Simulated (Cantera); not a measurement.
Cantera run, input and output.

```python
import numpy as np
import cantera as ct

gas = ct.Solution("gri30.yaml")
gas.TPX = 450, 12000, {'C2H4': 1, 'O2': 2.5, 'N2': 11.8}
flame = ct.FreeFlame(gas, width=0.18)
flame.set_refine_criteria(ratio=3, slope=0.08, curve=0.16)
flame.transport_model = "mixture-averaged"
flame.solve(loglevel=0, auto=True)
z, T = flame.grid, flame.T
thick = (T[-1] - T[0]) / np.gradient(T, z).max()
show = ['C2H4', 'O2', 'C2H', 'CH2O', 'CO2', 'NO']
print(f"laminar burning velocity  {flame.velocity[0] * 100:.3f} cm/s")
print(f"burnt temperature         {T[-1]:.1f} K")
print(f"thermal thickness         {thick * 1e3:.4f} mm")
print(f"grid points               {len(z)}")
z0 = z[flame.heat_release_rate.argmax()]
print(f"{'z/mm':>9s}{'T/K':>9s}{'u/(m/s)':>9s}" + "".join(f"{s:>11s}" for s in show))
rows = []
for k in (-3, -2, -1.5, -1, -0.5, -0.25, 0, 0.25, 0.5, 1, 2, 4, 8):
    zz = z0 + k * thick
    rows.append([k * thick, np.interp(zz, z, T), np.interp(zz, z, flame.velocity),
                 *(np.interp(zz, z, flame.X[gas.species_index(s)]) for s in show)])
    print(f"{rows[-1][0] * 1e3:9.3f}{rows[-1][1]:9.1f}{rows[-1][2]:9.3f}" + "".join(f"{x:11.3e}" for x in rows[-1][3:]))
```

It prints:

```
laminar burning velocity  153.720 cm/s
burnt temperature         2207.3 K
thermal thickness         2.1168 mm
grid points               168
     z/mm      T/K  u/(m/s)       C2H4         O2        C2H       CH2O        CO2         NO
   -6.350    450.0    1.538  6.535e-02  1.634e-01  1.298e-26  6.888e-09  2.403e-09  2.310e-12
   -4.234    450.1    1.539  6.530e-02  1.632e-01  1.604e-23  1.991e-07  7.424e-08  5.165e-11
   -3.175    450.9    1.544  6.520e-02  1.630e-01  3.941e-21  2.086e-06  8.878e-07  4.535e-10
   -2.117    463.8    1.594  6.474e-02  1.616e-01  8.460e-18  4.095e-05  2.465e-05  8.113e-09
   -1.058    746.9    2.615  5.453e-02  1.402e-01  5.447e-11  1.030e-03  1.642e-03  3.943e-07
   -0.529   1160.5    4.146  3.382e-02  1.036e-01  7.645e-08  1.364e-03  6.317e-03  1.613e-06
    0.000   1547.0    5.628  1.088e-02  6.340e-02  2.767e-06  6.198e-04  1.418e-02  4.751e-06
    0.529   1769.4    6.490  1.392e-03  3.589e-02  5.939e-06  1.820e-04  2.381e-02  1.045e-05
    1.058   1842.0    6.758  7.586e-05  2.218e-02  1.546e-06  3.021e-05  3.350e-02  1.624e-05
    2.117   1868.7    6.828  9.246e-08  1.344e-02  9.499e-09  1.681e-07  4.795e-02  2.189e-05
    4.234   1886.0    6.861  1.570e-12  1.030e-02  8.687e-13  4.958e-11  5.927e-02  2.456e-05
    8.467   1901.5    6.904  4.095e-18  9.354e-03  9.718e-18  3.267e-11  6.282e-02  2.669e-05
   16.934   1923.5    6.972  5.310e-23  8.802e-03  3.160e-22  3.312e-11  6.350e-02  3.051e-05
```

Computed with Cantera and GRI-Mech 3.0 (53 species, 325 reactions). GRI-Mech 3.0 was tuned for natural gas; its chemistry of ethylene as a main component is partial and can be far from experiment. Burning velocities carry a grid error of a few per cent, more on coarse grids.
